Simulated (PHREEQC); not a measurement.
Part of a PHREEQC output (ion-association model, phreeqc.dat) (species under 1e-09 mol/kgw left out):

```
Initial solution 1.

-----------------------------Solution composition------------------------------

	Elements           Molality       Moles

	B                 1.700e-02   1.700e-02
	K                 6.300e-01   6.300e-01
	S(6)              2.500e-01   2.500e-01

----------------------------Description of solution----------------------------

                                       pH  =  12.838      Charge balance
                                       pe  =   4.000
    Specific Conductance (µS/cm,  25°C)  = 54902
                        Density (g/cm³)  =   1.03721
                               Volume (L)  =   1.01388
                        Activity of water  =   0.984
                 Ionic strength (mol/kgw)  =   6.878e-01
                       Mass of water (kg)  =   1.000e+00
                 Total alkalinity (eq/kg)  =   1.300e-01
                       Temperature (°C)  =  25.00
                  Electrical balance (eq)  =  -6.470e-13
 Percent error, 100*(Cat-|An|)/(Cat+|An|)  =  -0.00
                               Iterations  =   9
                                  Total H  = 1.111594e+02
                                  Total O  = 5.667022e+01

----------------------------Distribution of species----------------------------

                                               Log       Log       Log    mole V
   Species          Molality    Activity  Molality  Activity     Gamma  cm³/mol

   OH-             1.130e-01   6.864e-02    -0.947    -1.163    -0.217     -2.61
   H2O             5.551e+01   9.845e-01     1.744    -0.007     0.000     18.07
B             1.700e-02
   H2BO3-          1.700e-02   1.272e-02    -1.770    -1.896    -0.126     (0)
   H3BO3           2.738e-06   3.208e-06    -5.562    -5.494     0.069     39.23
K             6.300e-01
   K+              5.339e-01   3.321e-01    -0.273    -0.479    -0.206      9.67
   KSO4-           9.609e-02   6.479e-02    -1.017    -1.189    -0.171     34.86
S(6)          2.500e-01
   SO4-2           1.539e-01   2.776e-02    -0.813    -1.557    -0.744     17.52
   KSO4-           9.609e-02   6.479e-02    -1.017    -1.189    -0.171     34.86

------------------------------Saturation indices-------------------------------

  Phase               SI** log IAP   log K(298 K,   1 atm)

  H2(g)           -33.73    -36.83   -3.10  H2
  H2O(g)           -1.51     -0.01    1.50  H2O
  O2(g)           -15.85    -18.74   -2.89  O2

**For a gas, SI = log10(fugacity). Fugacity = pressure * phi / 1 atm.
  For ideal gases, phi = 1.
```

### Question
What share of the S does its main species hold, and what mean charge does dissolved S carry?

### Answer
SO4-2 holds 62 % of the S; over all its species the charge per S is -1.62.

Precipitation was switched off in this run. Complexes and solids missing from the database can't appear. Rows of some solids may be left out of the saturation table. The pe isn't typed and stays at its default of 4, so the indices of metals, sulfur and redox gases mean little.
